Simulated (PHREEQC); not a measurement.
Part of a PHREEQC output (ion-association model, phreeqc.dat) (species under 1e-09 mol/kgw left out):

```
Initial solution 1.

-----------------------------Solution composition------------------------------

	Elements           Molality       Moles

	F                 5.400e-03   5.400e-03
	P                 3.300e-04   3.300e-04
	Si                6.100e-04   6.100e-04
	Tma               2.400e-04   2.400e-04

----------------------------Description of solution----------------------------

                                       pH  =   2.782      Charge balance
                                       pe  =   4.000
    Specific Conductance (µS/cm,  25°C)  = 636
                        Density (g/cm³)  =   0.99716
                               Volume (L)  =   1.00303
                        Activity of water  =   1.000
                 Ionic strength (mol/kgw)  =   2.426e-03
                       Mass of water (kg)  =   1.000e+00
                 Total alkalinity (eq/kg)  =  -5.490e-03
                       Temperature (°C)  =  25.00
                  Electrical balance (eq)  =   2.692e-16
 Percent error, 100*(Cat-|An|)/(Cat+|An|)  =   0.00
                               Iterations  =   8
                                  Total H  = 1.110174e+02
                                  Total O  = 5.550818e+01

----------------------------Distribution of species----------------------------

                                               Log       Log       Log    mole V
   Species          Molality    Activity  Molality  Activity     Gamma  cm³/mol

   H+              1.738e-03   1.652e-03    -2.760    -2.782    -0.022      0.00
   H2O             5.551e+01   9.999e-01     1.744    -0.000     0.000     18.07
F             5.400e-03
   HF              1.891e-03   1.892e-03    -2.723    -2.723     0.000     12.50
   F-              8.067e-04   7.638e-04    -3.093    -3.117    -0.024     -1.30
   SiF6-2          4.484e-04   3.620e-04    -3.348    -3.441    -0.093     42.64
   HF2-            5.855e-06   5.545e-06    -5.232    -5.256    -0.024     22.08
P             3.300e-04
   H2PO4-          2.682e-04   2.543e-04    -3.572    -3.595    -0.023     33.23
   H3PO4           6.181e-05   6.185e-05    -4.209    -4.209     0.000     47.41
   HPO4-2          1.184e-08   9.557e-09    -7.927    -8.020    -0.093      6.78
Si            6.100e-04
   SiF6-2          4.484e-04   3.620e-04    -3.348    -3.441    -0.093     42.64
   H4SiO4          1.616e-04   1.617e-04    -3.792    -3.791     0.000     52.08
Tma           2.400e-04
   Tma+            2.400e-04   2.273e-04    -3.620    -3.643    -0.024     (0)

------------------------------Saturation indices-------------------------------

  Phase               SI** log IAP   log K(298 K,   1 atm)

  Chalcedony       -0.24     -3.79   -3.55  SiO2
  H2(g)           -13.61    -16.71   -3.10  H2
  H2O(g)           -1.50     -0.00    1.50  H2O
  O2(g)           -56.06    -58.95   -2.89  O2
  Quartz            0.19     -3.79   -3.98  SiO2
  SiO2(a)          -1.08     -3.79   -2.71  SiO2

**For a gas, SI = log10(fugacity). Fugacity = pressure * phi / 1 atm.
  For ideal gases, phi = 1.
```

Task: What share of the P does its main species hold, and what mean charge does dissolved P carry?

Result: H2PO4- holds 81 % of the P; over all its species the charge per P is -0.81.

No solid was allowed to form. Saturation is exceeded, for instance for Quartz (slow to form); the values hold only as long as no solid forms. Species that the database lacks are ignored. (CH3)4N+ isn't in the database: it is added as a free cation with an ion size of 4 Å. SiF6-2 is the database's only silicon fluoride. Rows of some solids may be left out of the saturation table. The pe isn't typed and stays at its default of 4, so the indices of metals, sulfur and redox gases mean little. The printed conductance leaves out ions that have no diffusion coefficient in the database.
